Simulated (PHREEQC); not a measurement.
Part of a PHREEQC output (Pitzer model, pitzer.dat) (species under 1e-09 mol/kgw left out):

```
Initial solution 1.

-----------------------------Solution composition------------------------------

	Elements           Molality       Moles

	K                 1.505e-01   1.505e-01
	S(6)              1.500e-01   1.500e-01
	Si                2.300e-04   2.300e-04

----------------------------Description of solution----------------------------

                                       pH  =   1.337      Charge balance
                                       pe  =   4.000
    Specific Conductance (µS/cm,  25°C)  = 36085
                        Density (g/cm³)  =   1.01150
                               Volume (L)  =   1.00887
                        Activity of water  =   0.994
                 Ionic strength (mol/kgw)  =   2.877e-01
                       Mass of water (kg)  =   1.000e+00
                 Total alkalinity (eq/kg)  =  -1.495e-01
                       Temperature (°C)  =  25.00
                  Electrical balance (eq)  =  -1.633e-10
 Percent error, 100*(Cat-|An|)/(Cat+|An|)  =  -0.00
                               Iterations  =  17
                         Gamma iterations  =   4
                      Osmotic coefficient  =   0.83037
                         Density of water  =   0.99704
                                  Total H  = 1.111629e+02
                                  Total O  = 5.610714e+01

----------------------------Distribution of species----------------------------

                                                    MacInnes  MacInnes
                                MacInnes       Log       Log       Log    mole V
   Species          Molality    Activity  Molality  Activity     Gamma  cm³/mol

   H+              6.837e-02   4.602e-02    -1.165    -1.337    -0.172      0.00
   H2O             5.551e+01   9.945e-01     1.744    -0.002     0.000     18.07
K             1.505e-01
   K+              1.505e-01   9.981e-02    -0.823    -1.001    -0.178      9.41
S(6)          1.500e-01
   HSO4-           8.117e-02   5.581e-02    -1.091    -1.253    -0.163     40.73
   SO4-2           6.883e-02   1.273e-02    -1.162    -1.895    -0.733     16.94
Si            2.300e-04
   H4SiO4          2.300e-04   2.294e-04    -3.638    -3.639    -0.001     52.08

------------------------------Saturation indices-------------------------------

  Phase               SI** log IAP   log K(298 K,   1 atm)

  Arcanite         -2.02     -3.90   -1.88  K2SO4
  Chalcedony       -0.08     -3.63   -3.55  SiO2
  H2O(g)           -1.51     -0.00    1.50  H2O
  Misenite        -18.49    -29.30  -10.81  K8H6(SO4)7
  Quartz            0.35     -3.63   -3.98  SiO2
  SiO2(a)          -0.97     -3.63   -2.66  SiO2

**For a gas, SI = log10(fugacity). Fugacity = pressure * phi / 1 atm.
  For ideal gases, phi = 1.
```

Task: What share of the S does its main species hold, and what mean charge does dissolved S carry?

Result: HSO4- holds 54 % of the S; over all its species the charge per S is -1.46.

Precipitation was switched off in this run. Complexes and solids missing from the database can't appear. Rows of some solids may be left out of the saturation table. The pe isn't typed and stays at its default of 4, so the indices of metals, sulfur and redox gases mean little.
